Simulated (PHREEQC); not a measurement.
Dissolve 4 mol NaBr, 0.48 mol BaCl2 and 4.3 mol KBr per kg of water at 20 °C. Closed to the air; pH follows from the charge balance.

All values are PHREEQC results (Pitzer model, pitzer.dat), not measurements.

Task: Give the saturation index SI = log(IAP/K) of Sylvite (KCl), Halite (NaCl), before anything precipitates. Which could form?

Result: Sylvite -0.55; Halite -0.83. All of them are undersaturated.

A positive SI says that a solid can form, not how fast.
